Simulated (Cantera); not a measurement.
An adiabatic, constant-volume homogeneous reactor starts with C₂H₄ : O₂ : N₂ = 1 : 3.9 : 14.6 (molar parts), equivalence ratio 0.77, at 1525 K and 26.6 atm.

Computed with Cantera and GRI-Mech 3.0 (53 species, 325 reactions). GRI-Mech 3.0 was tuned for natural gas; its chemistry of ethylene as a main component is partial and can be far from experiment. The pressure lies above the range GRI-Mech 3.0 was tuned for (to about 10 atm). Above 3000 K some thermodynamic fits are extrapolated.

Predict: time of steepest temperature rise; temperature at 9.00 s; equilibrium temperature; x(O₂) at 9.00 s; x(CO₂) at 9.00 s; x(O) at 9.00 s.


| Quantity | Value |
|---|---|
| time of steepest temperature rise | 3.75 µs |
| temperature at 9.00 s | 3158 K |
| equilibrium temperature | 3158 K |
| x(O₂) at 9.00 s | 0.0421 (gas-phase equilibrium 0.0421) |
| x(CO₂) at 9.00 s | 0.0730 (gas-phase equilibrium 0.0730) |
| x(O) at 9.00 s | 0.00517 (gas-phase equilibrium 0.00517) |
